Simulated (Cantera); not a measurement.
A freely propagating, adiabatic, planar premixed flame of C₂H₄ : O₂ : N₂ = 1 : 2.14 : 8.06 (molar parts), equivalence ratio 1.4, unburnt at 450 K and 500000 Pa; mixture-averaged transport, grid criteria slope 0.08 and curve 0.16, no radiation.

Computed with Cantera and GRI-Mech 3.0 (53 species, 325 reactions). GRI-Mech 3.0 was tuned for natural gas; its chemistry of ethylene as a main component is partial and can be far from experiment. Burning velocities carry a grid error of a few per cent, more on coarse grids.

x: mole fraction of selected species; z is measured from the peak of heat release.

```json
[
 {"z (mm)": "-0.166", "T (K)": "450", "u (m/s)": "1.14", "x C₂H₄": "0.0892", "x O₂": "0.191", "x CH₂O": "3.83e-8", "x O": "<1e-8", "x CH₂": "<1e-8", "x H": "<1e-8"},
 {"z (mm)": "-0.111", "T (K)": "451", "u (m/s)": "1.14", "x C₂H₄": "0.0891", "x O₂": "0.191", "x CH₂O": "7.99e-7", "x O": "<1e-8", "x CH₂": "<1e-8", "x H": "<1e-8"},
 {"z (mm)": "-0.0832", "T (K)": "454", "u (m/s)": "1.15", "x C₂H₄": "0.0888", "x O₂": "0.190", "x CH₂O": "5.13e-6", "x O": "<1e-8", "x CH₂": "<1e-8", "x H": "<1e-8"},
 {"z (mm)": "-0.0555", "T (K)": "481", "u (m/s)": "1.23", "x C₂H₄": "0.0877", "x O₂": "0.187", "x CH₂O": "?", "x O": "<1e-8", "x CH₂": "<1e-8", "x H": "<1e-8"},
 {"z (mm)": "-0.0277", "T (K)": "792", "u (m/s)": "2.07", "x C₂H₄": "0.0749", "x O₂": "0.160", "x CH₂O": "0.00135", "x O": "2.32e-6", "x CH₂": "8.73e-8", "x H": "8.45e-6"},
 {"z (mm)": "-0.0139", "T (K)": "1226", "u (m/s)": "3.28", "x C₂H₄": "0.0501", "x O₂": "0.118", "x CH₂O": "0.00258", "x O": "5.97e-5", "x CH₂": "6.94e-6", "x H": "0.000356"},
 {"z (mm)": "0", "T (K)": "?", "u (m/s)": "4.53", "x C₂H₄": "?", "x O₂": "?", "x CH₂O": "?", "x O": "?", "x CH₂": "?", "x H": "?"},
 {"z (mm)": "0.0139", "T (K)": "1945", "u (m/s)": "5.38", "x C₂H₄": "0.00460", "x O₂": "0.0385", "x CH₂O": "0.000443", "x O": "0.000523", "x CH₂": "0.000130", "x H": "0.00399"},
 {"z (mm)": "0.0277", "T (K)": "2105", "u (m/s)": "5.85", "x C₂H₄": "0.000563", "x O₂": "0.0193", "x CH₂O": "0.000169", "x O": "0.000705", "x CH₂": "0.000111", "x H": "0.00612"},
 {"z (mm)": "0.0555", "T (K)": "2214", "u (m/s)": "6.13", "x C₂H₄": "3.48e-6", "x O₂": "0.00504", "x CH₂O": "2.05e-5", "x O": "0.000834", "x CH₂": "1.73e-5", "x H": "0.00840"},
 {"z (mm)": "0.111", "T (K)": "2259", "u (m/s)": "6.22", "x C₂H₄": "<1e-8", "x O₂": "0.00109", "x CH₂O": "2.42e-7", "x O": "0.000611", "x CH₂": "2.15e-7", "x H": "0.00817"},
 {"z (mm)": "0.222", "T (K)": "2294", "u (m/s)": "6.30", "x C₂H₄": "<1e-8", "x O₂": "0.000482", "x CH₂O": "<1e-8", "x O": "0.000338", "x CH₂": "<1e-8", "x H": "0.00615"},
 {"z (mm)": "0.444", "T (K)": "2323", "u (m/s)": "6.37", "x C₂H₄": "<1e-8", "x O₂": "0.000215", "x CH₂O": "<1e-8", "x O": "0.000150", "x CH₂": "<1e-8", "x H": "0.00402"}
]
```

**Question.** Some entries are withheld; supply them.

**Answer.** 
- -0.0555, x CH₂O: 6.88e-5
- 0, T (K): 1657
- 0, x C₂H₄: 0.0207
- 0, x O₂: 0.0718
- 0, x CH₂O: 0.00145
- 0, x O: 0.000307
- 0, x CH₂: 5.49e-5
- 0, x H: 0.00180
